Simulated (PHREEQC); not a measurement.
Alkaline etch or developer

A solution holds 10 mmol/kgw KOH, 6.3 mmol/kgw CO2, 15 mmol/kgw K3PO4 and 4.7 mmol/kgw HF, at 25 °C. Closed to the air; pH follows from the charge balance.

All values are PHREEQC results (ion-association model, phreeqc.dat), not measurements.

* **pH**: 11.43
* **ionic strength**: 0.0841 mol/kgw
* **specific conductance**: 6120 µS/cm
* **density**: 1.001 g/cm³
* **total alkalinity**: 35.3 meq/kg

| species | molality | activity | log γ |
|---|---|---|---|
| K+ | 0.0546 | 0.0424 | -0.110 |
| HPO4-2 | 0.0101 | 0.00402 | -0.401 |
| CO3-2 | 0.00605 | 0.00246 | -0.391 |
| F- | 0.00470 | 0.00364 | -0.111 |
| PO4-3 | 0.00446 | 0.000485 | -0.964 |
| OH- | 0.00349 | 0.00270 | -0.111 |
| KHPO4- | 0.000416 | 0.000333 | -0.098 |
| HCO3- | 0.000246 | 0.000197 | -0.098 |
| H2PO4- | 3.04e-7 | 2.43e-7 | -0.098 |
| CO2 | 1.62e-9 | 1.66e-9 | 0.008 |

No solid was allowed to form.
